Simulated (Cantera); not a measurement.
Standard-state values (1 bar) from the NASA 1993 polynomials, evaluated with Cantera. Values are per mole of reaction as written; species without (g) are pure solids or liquids, kept so even where they would boil at 1 bar.

O3(g) + 2 B ⇌ B2O3(g), with ΔH° = -977.8 kJ and ΔS° = 33.2 J/K at 300 K.

Problem. How far is the shortcut ΔG° ≈ ΔH°(300 K) − T·ΔS°(300 K) from the full temperature-dependent value at 798, 948, 1098, 1248, 1398, 1548, 1698, 1848, 1998, 2148 K?

Solution. 
| T (K) | shortcut (kJ) | full (kJ) | difference (kJ) | difference in log10 K |
|---|---|---|---|---|
| 798 | -1004.2 | -1003.8 | -0.4 | 0.03 |
| 948 | -1009.2 | -1008.2 | -1.0 | 0.06 |
| 1098 | -1014.2 | -1012.3 | -1.9 | 0.09 |
| 1248 | -1019.1 | -1016.2 | -2.9 | 0.12 |
| 1398 | -1024.1 | -1019.9 | -4.2 | 0.16 |
| 1548 | -1029.1 | -1023.5 | -5.6 | 0.19 |
| 1698 | -1034.1 | -1026.8 | -7.2 | 0.22 |
| 1848 | -1039.0 | -1030.0 | -9.0 | 0.26 |
| 1998 | -1044.0 | -1032.9 | -11.1 | 0.29 |
| 2148 | -1049.0 | -1035.6 | -13.4 | 0.33 |
The shortcut ignores the heat-capacity change of the reaction.
